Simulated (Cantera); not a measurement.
A freely propagating, adiabatic, planar premixed flame of 3.51 % C2H6, 17.5 % O2, 78.9 % N2, equivalence ratio 0.70, unburnt at 450 K and 0.250 bar; mixture-averaged transport, grid criteria slope 0.08 and curve 0.16, no radiation.

Cantera simulation using GRI-Mech 3.0 (53 species, 325 reactions); the numbers are that mechanism's predictions, not measurements. Burning velocities carry a grid error of a few per cent, more on coarse grids.

Q: Predict: laminar burning velocity; thermal thickness; peak x(CH4); peak x(C2H2); peak x(CH2).

A: 
```json
{
  "laminar_burning_velocity": "52.0 cm/s",
  "thermal_thickness": "1.70 mm",
  "peak x(CH4)": "0.000937",
  "peak x(C2H2)": "0.000136",
  "peak x(CH2)": "1.67e-5"
}
```
